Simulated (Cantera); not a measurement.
## Thermodynamics of thermal oxidation and active oxidation of silicon, feed Si + N2O + N2

Feed: 1 mol Si, 3.6 mol N2O, 190 mol N2.

Equilibrium computed with Cantera from the NASA thermochemical tables; the gas is ideal and each condensed phase is pure. Candidate condensed phases: Si, SiO2, Si2N2O, Si3N4; 16 gas species. The tables hold silica as quartz up to 1696 K and as liquid above; real silica turns to tridymite and cristobalite and melts near 1996 K. Rates play no part.

Stable condensed phases:

```
T in K \ P in Pa
            0.10       1      10     100    1000   10000  100000 1000000
   2200        A       A       A       A       A       B       B       B
   2100        A       A       A       A       B       B       B       B
   2000        A       A       A       A       B       B       B       B
   1900        A       A       A       B       B       B       B       B
   1800        A       A       B       B       B       B       B       B
   1700        A       B       B       B       B       B       B       B
   1600        B       B       B       B       B       B       B       B
   1500        B       B       B       B       B       B       B       B
   1400        B       B       B       B       B       B       B       B
   1300        B       B       B       B       B       B       B       B
   1200        B       B       B       B       B       B       B       B
   1100        B       B       B       B       B       B       B       B
```

A: gas only; B: SiO2.
